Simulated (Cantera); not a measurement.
A perfectly stirred reactor is fed with 0.446 % C2H4, 0.545 % O2, 99.0 % N2, at 280000 Pa; it is held at 1475 K, and followed from long to short residence time.

Computed with Cantera and GRI-Mech 3.0 (53 species, 325 reactions). GRI-Mech 3.0 was tuned for natural gas; its chemistry of ethylene as a main component is partial and can be far from experiment.

One state of this run: x C2H4 = 0.000292; x O2 = 0.000684; x NO2 = 2.20e-10; x CH2CO = 1.88e-5; x CH4 = 0.000195; x CH3 = 2.01e-5. x: mole fraction; the columns are a selection and need not sum to one.

**Question.** Which value of τ (s) does it belong to?
(A) 0.036
(B) 0.011
(C) 0.00033
(D) 0.38

**Answer.** B, 0.011
